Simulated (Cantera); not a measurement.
Standard-state values (1 bar) from the NASA 1993 polynomials, evaluated with Cantera. Values are per mole of reaction as written; species without (g) are pure solids or liquids, kept so even where they would boil at 1 bar.

2 HF(g) + K(g) → H(g) + KHF₂, with ΔH° = -257.2 kJ and ΔS° = -288.9 J/K at 300 K.

### Question
How far is the shortcut ΔG° ≈ ΔH°(300 K) − T·ΔS°(300 K) from the full temperature-dependent value at 373, 473, 573, 673, 773, 873, 973, 1073, 1173, 1273, 1373 K?

### Answer
| T (K) | shortcut (kJ) | full (kJ) | difference (kJ) | difference in log10 K | condensed phases |
|---|---|---|---|---|---|
| 373 | -149.4 | -149.6 | 0.2 | -0.03 | KHF₂(s) |
| 473 | -120.5 | -121.6 | 1.1 | -0.12 | KHF₂(s) |
| 573 | -91.6 | -97.5 | 5.9 | -0.54 | KHF₂(l) |
| 673 | -62.7 | -74.7 | 12.0 | -0.93 | KHF₂(l) |
| 773 | -33.8 | -52.6 | 18.8 | -1.27 | KHF₂(l) |
| 873 | -4.9 | -31.1 | 26.2 | -1.57 | KHF₂(l) |
| 973 | 24.0 | -10.2 | 34.1 | -1.83 | KHF₂(l) |
| 1073 | 52.9 | 10.4 | 42.5 | -2.07 | KHF₂(l) |
| 1173 | 81.8 | 30.5 | 51.3 | -2.28 | KHF₂(l) |
| 1273 | 110.7 | 50.2 | 60.4 | -2.48 | KHF₂(l) |
| 1373 | 139.6 | 69.7 | 69.9 | -2.66 | KHF₂(l) |
The shortcut ignores heat capacities and the phase changes listed.
